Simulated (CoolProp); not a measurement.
Vapour-liquid equilibrium of R134a (1) + CF3OCH3 (HFE-143m) (2) at -19.85 °C; x and y are mole fractions of (1).

The numbers come from the multi-fluid Helmholtz-energy mixture model, Tillner-Roth 1994 and Akasaka 2012; pair parameters Bell 2016 in CoolProp.

```tsv
x	bubble pressure (MPa)	y at the bubble point	dew pressure at overall composition x (MPa)	liquid density (mol/L)
0.05	0.1202	0.059	0.1200	12.30
0.125	0.1220	0.144	0.1216	12.37
0.2	0.1236	0.226	0.1231	12.45
0.275	0.1251	0.304	0.1245	12.52
0.35	0.1264	0.380	0.1259	12.60
0.425	0.1276	0.454	0.1272	12.67
0.5	0.1287	0.526	0.1283	12.75
0.575	0.1297	0.598	0.1294	12.83
0.65	0.1306	0.669	0.1304	12.91
0.725	0.1314	0.740	0.1313	12.99
0.8	0.1321	0.810	0.1320	13.08
0.875	0.1327	0.881	0.1327	13.16
0.95	0.1333	0.952	0.1333	13.25
```

No azeotrope shows between x = 0.05 and 0.95.

Pair parameters are fitted to limited data, so mixtures are less certain than the pure fluids.
